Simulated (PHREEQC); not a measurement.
PHREEQC input (Pitzer model, pitzer.dat):

```
SOLUTION 1
  temp 25
  units mol/kgw
  pH 7 charge
  C(4) 0.0085
  Na 0.2985
SOLUTION 2
  temp 25
  units mol/kgw
  pH 7 charge
  S(6) 0.543
  Mg 0.51
  K 0.066
  Si 8.1e-05
END
SELECTED_OUTPUT 1
  -reset false
  -pH true
  -pe true
  -ionic_strength true
  -water true
  -totals C K Mg Na S Si
  -molalities H+ Na+ K+ Mg+2 CO3-2 SO4-2 H4SiO4 OH- HCO3- CO2
    HSO4- MgOH+ MgCO3 H3SiO4- H2SiO4-2
  -equilibrium_phases Arcanite Bloedite Brucite Burkeite Epsomite Glaserite Hexahydrite Kalicinite Kieserite Leonite
    Magnesite Mirabilite Misenite Nahcolite Natron Schoenite SiO2(a) Thenardite Trona
PRINT
  -reset false
MIX 1
  1 1
  2 0
EQUILIBRIUM_PHASES 1
  Arcanite 0 0
  Bloedite 0 0
  Brucite 0 0
  Burkeite 0 0
  Epsomite 0 0
  Glaserite 0 0
  Hexahydrite 0 0
  Kalicinite 0 0
  Kieserite 0 0
  Leonite 0 0
  Magnesite 0 0
  Mirabilite 0 0
  Misenite 0 0
  Nahcolite 0 0
  Natron 0 0
  Schoenite 0 0
  SiO2(a) 0 0
  Thenardite 0 0
  Trona 0 0
END
# ... the last block is repeated for the other 20 points of share of solution B
```

Selected output (columns that matter, 12 of 21 rows; share of solution B added in front):

```
share of solution B	pH	mu	C	K	Mg	Na	S	Si	m_H+	m_Na+	m_K+	m_Mg+2	Brucite	Magnesite
0	13.297	0.307	0.0085	0	0	0.2985	0	0	7.9606e-14	0.2985	0	0	0	0
0.1	13.015	0.3372	0.00765	0.0066	4.3436e-08	0.26865	0.0543	8.1e-06	1.5841e-13	0.26865	0.0066	9.1303e-09	0.051	0
0.2	12.15	0.36738	0.0068	0.0132	8.1843e-07	0.2388	0.1086	1.62e-05	1.213e-12	0.2388	0.0132	4.9049e-07	0.102	0
0.25	9.89	0.42319	7.8885e-05	0.0165	0.015718	0.22388	0.13575	2.025e-05	2.2196e-10	0.22388	0.0165	0.01566	0.10549	0.0062961
0.35	9.5311	0.65177	3.8919e-05	0.0231	0.081613	0.19402	0.19005	2.835e-05	5.1659e-10	0.19402	0.0231	0.081492	0.091401	0.0054861
0.45	9.4075	0.88055	3.4482e-05	0.0297	0.14755	0.16417	0.24435	3.645e-05	6.9875e-10	0.16417	0.0297	0.14739	0.077307	0.0046405
0.55	9.3327	1.1094	3.316e-05	0.0363	0.21349	0.13432	0.29865	4.455e-05	8.4065e-10	0.13432	0.0363	0.2133	0.063215	0.0037918
0.65	9.279	1.3382	3.2831e-05	0.0429	0.27943	0.10447	0.35295	5.265e-05	9.5881e-10	0.10447	0.0429	0.27921	0.049124	0.0029422
0.75	9.2371	1.567	3.2961e-05	0.0495	0.34537	0.074625	0.40725	6.075e-05	1.0604e-09	0.074625	0.0495	0.34512	0.035033	0.002092
0.8	9.219	1.6814	3.3129e-05	0.0528	0.37834	0.0597	0.4344	6.48e-05	1.1062e-09	0.0597	0.0528	0.37808	0.027988	0.0016669
0.9	9.1869	1.9102	3.3606e-05	0.0594	0.44428	0.02985	0.4887	7.29e-05	1.1896e-09	0.02985	0.0594	0.444	0.013899	0.00081639
1	6.6357	2.139	0	0.066	0.51	0	0.543	8.1e-05	4.2146e-07	0	0.066	0.51	0	0
```

Species that the database lacks are ignored. In brines, pH and single-ion activities rest on the MacInnes convention.
